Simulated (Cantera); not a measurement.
# Equilibrium for silicon carbide growth: CH3SiCl3 + HCl + H2

A closed system holds: 1 mol CH3SiCl3, 0.26 mol HCl, a varied amount of H2, at 133 Pa.

Method: chemical equilibrium by Gibbs-energy minimisation in Cantera with the NASA 1993 tables (ideal gas, pure condensed phases). Candidate condensed phases: C, C6H6, C7H8, C8H18, Si, SiC; 109 gas species. The feed counts by its element totals alone. The tables' values for SiCl3 are old estimates. Equilibrium is a limit: real reactors are often held back by kinetics, nucleation or transport.

Question: Map the stable condensed phases over T = 1773, 1798, 1823, 1848, 1873, 1898, 1923, 1948, 1973, 1998, 2023, 2048, 2073 K and n(H2) in mol = 57, 71, 88, 110, 140, 170, 210, 260, 330.

Answer: 
```
T in K \ n(H2) in mol
          57  71  88 110 140 170 210 260 330
   2073    A   A   A   A   A   B   B   B   B
   2048    A   A   A   A   A   A   A   B   B
   2023    A   A   A   A   A   A   A   A   B
   1998    A   A   A   A   A   A   A   A   A
   1973    A   A   A   A   A   A   A   A   C
   1948    A   A   C   C   C   C   C   C   C
   1923    A   C   C   C   C   C   C   C   C
   1898    C   C   C   C   C   C   C   C   C
   1873    C   C   C   C   C   C   C   C   C
   1848    C   C   C   C   C   C   C   C   C
   1823    C   C   C   C   C   C   C   C   C
   1798    C   C   C   C   C   C   C   C   C
   1773    C   C   C   C   C   C   C   C   C
```
A: C + SiC; B: C; C: SiC.
